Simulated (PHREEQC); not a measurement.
# Alkaline etch or developer: an equilibrium model

Consider water at 25 °C with 1.2 mmol/kgw CsOH, 0.48 mmol/kgw NaAlO2 and 84 mmol/kgw K2CO3. Closed to the air; pH follows from the charge balance.

The numbers come from PHREEQC with the ion-association model, wateq4f.dat.

Q: Give the saturation index SI = log(IAP/K) of Al(OH)3(a) (Al(OH)3), Boehmite (AlOOH), Gibbsite (Al(OH)3), Nahcolite (NaHCO3), before anything precipitates. Which could form?

A: Al(OH)3(a) -3.02; Boehmite -0.80; Gibbsite -0.33; Nahcolite -5.78. All of them are undersaturated. (pH 11.42.)
